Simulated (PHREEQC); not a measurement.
1.1 g of hydrous ferric oxide (600 m²/g; 0.2 weak and 0.005 strong sites per Fe, Dzombak-Morel constants, diffuse double layer) in 1 kg of water with 0.05 mol/kgw of an inert sodium salt and 1.2 mmol/kgw NaAsO2 and 0.077 mmol/kgw NaH2PO4, at 25 °C; the pH is set by adding NaOH or the inert anion's acid. No oxygen is let in. No CO2 enters from the air. Precipitation was switched off in this run.

All values are PHREEQC results (ion-association model, wateq4f.dat), not measurements.

| pH | As sorbed (%) | P sorbed (%) | surface charge σ (C/m²) |
|---|---|---|---|
| 3 | 81.9 | 100.0 | 0.210 |
| 3.67 | 93.4 | 100.0 | 0.181 |
| 4.33 | 97.6 | 100.0 | 0.154 |
| 5 | 98.9 | 100.0 | 0.118 |
| 5.67 | 99.3 | 100.0 | 0.080 |
| 6.33 | 99.5 | 100.0 | 0.048 |
| 7.67 | 99.6 | 99.7 | 0.006 |
| 8.33 | 99.5 | 97.0 | -0.010 |
| 9 | 99.2 | 77.5 | -0.027 |
| 9.67 | 97.9 | 32.0 | -0.048 |
| 10.33 | 91.4 | 5.9 | -0.079 |
| 11 | 68.7 | 0.7 | -0.132 |

Species that the database lacks are ignored. H3PO4, which wateq4f.dat lacks, is added to it with the constant of phreeqc.dat. The oxide is taken as insoluble; below pH 4 it would dissolve.
